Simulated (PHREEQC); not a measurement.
0.1 mol of Otavite (CdCO3) is brought to equilibrium with 1 kg of water, at 25 °C under several pressures of CO2. Oxygen is held at 0.21 atm. The run lets Otavite, Cd(OH)2 precipitate or redissolve, and no other solid.

The numbers come from PHREEQC with the ion-association model, wateq4f.dat.

Problem. Predict dissolved Cd (mol/kgw), dissolved C (mol/kgw) at log pCO2 (atm) = -5, -4.5, -4, -2.5, 0.

Solution. 
| log pCO2 (atm) | dissolved Cd (mol/kgw) | dissolved C (mol/kgw) |
|---|---|---|
| -5 | 9.23e-6 | 1.75e-5 |
| -4.5 | 1.31e-5 | 2.66e-5 |
| -4 | 1.90e-5 | 4.12e-5 |
| -2.5 | 6.06e-5 | 0.000229 |
| 0 | 0.000434 | 0.0349 |

Species that the database lacks are ignored.
